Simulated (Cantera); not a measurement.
TiO2 + CH4 + N2 (carbothermic reduction)

A closed system holds: 1 mol TiO2, 1.2 mol CH4, 1.2 mol N2, at 1225 °C.

Equilibrium computed with Cantera from the NASA thermochemical tables; the gas is ideal and each condensed phase is pure. Candidate condensed phases: C, C6H6, C7H8, C8H18, H2O, Ti, TiC, TiN, TiO, TiO2, Ti2O3, Ti3O5, Ti4O7; 139 gas species. Mutual solubility and eutectic melting of coexisting phases are not modelled. TiN: taken at fixed stoichiometry. The numbers say what is thermodynamically allowed, not how fast it happens.

| P (Pa) | log p H2 | log p N2 | log p CO | log p CH4 | log p H2O | log p H | n TiN(s) | n Ti2O3(s) | n Ti3O5(s) | n C(graphite) |
|---|---|---|---|---|---|---|---|---|---|---|
| 10 | -4.28 | -4.67 | -4.58 | -14.28 | -8.49 | -6.90 | 0.467 | 0.267 | 0 | 0 |
| 36 | -3.72 | -4.12 | -4.02 | -12.80 | -7.74 | -6.63 | 0.467 | 0.267 | 0 | 0 |
| 130 | -3.17 | -3.56 | -3.47 | -11.31 | -7.00 | -6.35 | 0.467 | 0.267 | 0 | 0 |
| 460 | -2.62 | -3.01 | -2.92 | -9.84 | -6.27 | -6.07 | 0.467 | 0.266 | 0 | 0 |
| 1700 | -2.05 | -2.45 | -2.35 | -8.32 | -5.51 | -5.79 | 0.521 | 0 | 0.160 | 0 |
| 6000 | -1.50 | -1.91 | -1.80 | -6.84 | -4.80 | -5.51 | 0.521 | 0 | 0.160 | 0 |
| 22000 | -0.93 | -1.34 | -1.24 | -5.32 | -4.07 | -5.23 | 0.521 | 0 | 0.160 | 0 |
| 77000 | -0.39 | -0.80 | -0.69 | -3.85 | -3.36 | -4.96 | 0.521 | 0 | 0.160 | 0 |
| 280000 | 0.17 | -0.24 | -0.13 | -2.34 | -2.63 | -4.68 | 0.517 | 0 | 0.161 | 0 |
| 1000000 | 0.76 | 0.44 | 0.16 | -1.07 | -1.84 | -4.39 | 0.158 | 0 | 0.281 | 0.574 |
log p: log10 of the partial pressure in bar; n: condensed amount in mol.

From 10.0 Pa to 4.60 mbar the condensed part is TiN(s) + Ti2O3(s). From 17.0 mbar to 2.80 bar the condensed part is TiN(s) + Ti3O5(s). At 10.0 bar the condensed part is C(graphite) + TiN(s) + Ti3O5(s).
